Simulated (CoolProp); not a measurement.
CHF3 (R23) at 293.15 K and 16.2 MPa flows at 10 m/s in a round tube of 10 mm bore and 0.25 µm roughness, fully developed (64/Re and Nu = 3.66 if laminar; Colebrook and Gnielinski if turbulent). Each further row changes one setting.

Model: reference Helmholtz-energy equation of state, Penoncello 2003, in CoolProp.

```csv
case,Reynolds number,Darcy friction factor,pressure drop (Pa/m),heat-transfer coefficient (W/(m² K)),mass flow (kg/h)
as stated,1030000,0.0121,65500,19300,3050
velocity 20 m/s,2060000,0.0111,241000,35700,6110
diameter 20 mm,2060000,0.0108,29000,17300,12200
```

Viscosity comes from a separate model (Shan 2000). Thermal conductivity comes from a separate model (Shan 2000).
